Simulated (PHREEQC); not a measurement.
Synthetic water in mg/kgw, 65 °C, pH 7.27:

| constituent | mg/kgw |
|---|---|
| Na | 11800 |
| K | 481 |
| Ca | 376 |
| Mg | 360 |
| Cl | 19000 |
| S(6) as SO4 | 1380 |
| Alkalinity as HCO3 | 6.11 |
| Sr | 24.8 |
| Ba | 2.75 |

Valence states are taken as typed.

Equilibrium calculation in PHREEQC: Pitzer model, pitzer.dat.

Each row changes one thing in this solution. This is a speciation only: nothing precipitates in the calculation.

| case | HCO3- (mol/kgw) | CO2 (mol/kgw) | MgOH+ (mol/kgw) | CO3-2 (mol/kgw) | MgCO3 (mol/kgw) | HSO4- (mol/kgw) | SI of Celestite (SrSO4) | SI of Gypsum (CaSO4:2H2O) |
|---|---|---|---|---|---|---|---|---|
| as made | 9.19e-5 | 5.24e-6 | 2.06e-6 | 7.34e-7 | 3.59e-7 | 3.56e-8 | -0.23 | -0.89 |
| temperature from 65 to 15 °C at the same typed pH | 9.90e-5 | 8.34e-6 | [?] | 3.98e-7 | [?] | 8.49e-9 | -0.41 | -0.90 |
| pH from 7.27 to 6.97 at the same alkalinity | 9.61e-5 | 1.09e-5 | 1.03e-6 | 3.85e-7 | 1.88e-7 | 7.09e-8 | -0.23 | -0.89 |

Task: What belongs in the gaps?

Result: 
- temperature from 65 to 15 °C at the same typed pH, MgOH+ (mol/kgw): 4.41e-8
- temperature from 65 to 15 °C at the same typed pH, MgCO3 (mol/kgw): 1.28e-7

Some of these states are supersaturated (in Barite, for instance). Constants without temperature data keep their 25 °C values here.
